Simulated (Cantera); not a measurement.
Cantera with NASA thermochemical tables; ideal gases at 1 bar, condensed phases pure. Values are per mole of reaction as written; species without (g) are pure solids or liquids, kept so even where they would boil at 1 bar. TiO: taken at fixed stoichiometry.

2 O₃(g) + 9 TiO ⇌ 3 Ti₃O₅, with ΔH° = -2777.1 kJ and ΔS° = -402.8 J/K at 300 K.

Problem. How far is the shortcut ΔG° ≈ ΔH°(300 K) − T·ΔS°(300 K) from the full temperature-dependent value at 650, 800, 950, 1100, 1250, 1400, 1550, 1700, 1850 K?

Solution. 
```tsv
T (K)	shortcut (kJ)	full (kJ)	difference (kJ)	difference in log10 K
650	-2515.3	-2539.1	23.8	-1.91
800	-2454.8	-2495.8	40.9	-2.67
950	-2394.4	-2452.3	57.9	-3.18
1100	-2334.0	-2408.5	74.5	-3.54
1250	-2273.6	-2364.3	90.7	-3.79
1400	-2213.1	-2315.8	102.7	-3.83
1550	-2152.7	-2266.4	113.7	-3.83
1700	-2092.3	-2216.5	124.3	-3.82
1850	-2031.8	-2166.2	134.4	-3.79
```
The shortcut ignores the heat-capacity change of the reaction.
